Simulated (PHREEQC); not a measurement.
PHREEQC input (ion-association model, phreeqc.dat):

```
SOLUTION 1
  temp 25
  units mol/kgw
  pH 7 charge
  Br 0.096
  Na 0.096
  Cl 0.7178
  Fe(2) 0.35
  Mg 0.0089
END
```

Output (species under 1e-10 mol/kgw left out):

```
Initial solution 1.

-----------------------------Solution composition------------------------------

	Elements           Molality       Moles

	Br                9.600e-02   9.600e-02
	Cl                7.178e-01   7.178e-01
	Fe(2)             3.500e-01   3.500e-01
	Mg                8.900e-03   8.900e-03
	Na                9.600e-02   9.600e-02

----------------------------Description of solution----------------------------

                                       pH  =   5.326      Charge balance
                                       pe  =   4.000
    Specific Conductance (µS/cm,  25°C)  = 52554
                        Density (g/cm³)  =   1.04284
                               Volume (L)  =   1.01175
                        Activity of water  =   0.979
                 Ionic strength (mol/kgw)  =   1.086e+00
                       Mass of water (kg)  =   1.000e+00
                 Total alkalinity (eq/kg)  =   1.606e-15
                       Temperature (°C)  =  25.00
                  Electrical balance (eq)  =   5.455e-12
 Percent error, 100*(Cat-|An|)/(Cat+|An|)  =   0.00
                               Iterations  =   6
                                  Total H  = 1.110124e+02
                                  Total O  = 5.550622e+01

----------------------------Distribution of species----------------------------

                                               Log       Log       Log    mole V
   Species          Molality    Activity  Molality  Activity     Gamma  cm³/mol

   H+              6.370e-06   4.719e-06    -5.196    -5.326    -0.130      0.00
   OH-             3.665e-09   2.100e-09    -8.436    -8.678    -0.242     -1.97
   H2O             5.551e+01   9.792e-01     1.744    -0.009     0.000     18.07
Br            9.600e-02
   Br-             9.600e-02   5.249e-02    -1.018    -1.280    -0.262     25.40
Cl            7.178e-01
   Cl-             6.746e-01   4.079e-01    -0.171    -0.389    -0.219     18.98
   FeCl+           4.318e-02   3.477e-02    -1.365    -1.459    -0.094     (0)
Fe(2)         3.500e-01
   Fe+2            3.068e-01   6.176e-02    -0.513    -1.209    -0.696    -20.39
   FeCl+           4.318e-02   3.477e-02    -1.365    -1.459    -0.094     (0)
   FeOH+           6.363e-06   4.052e-06    -5.196    -5.392    -0.196     (0)
Mg            8.900e-03
   Mg+2            8.900e-03   2.686e-03    -2.051    -2.571    -0.520    -20.13
   MgOH+           2.957e-09   2.023e-09    -8.529    -8.694    -0.165     (0)
Na            9.600e-02
   Na+             9.600e-02   7.072e-02    -1.018    -1.150    -0.133     -0.26

------------------------------Saturation indices-------------------------------

  Phase               SI** log IAP   log K(298 K,   1 atm)

  H2(g)           -18.70    -21.80   -3.10  H2
  H2O(g)           -1.51     -0.01    1.50  H2O
  Halite           -3.11     -1.54    1.57  NaCl
  O2(g)           -45.90    -48.79   -2.89  O2

**For a gas, SI = log10(fugacity). Fugacity = pressure * phi / 1 atm.
  For ideal gases, phi = 1.
```

Precipitation was switched off in this run. The ionic strength is past about 0.7 mol/kgw, beyond the range of this activity model, so the values are rough. Rows of some solids may be left out of the saturation table. The pe isn't typed and stays at its default of 4, so the indices of metals, sulfur and redox gases mean little. The printed conductance leaves out ions that have no diffusion coefficient in the database.
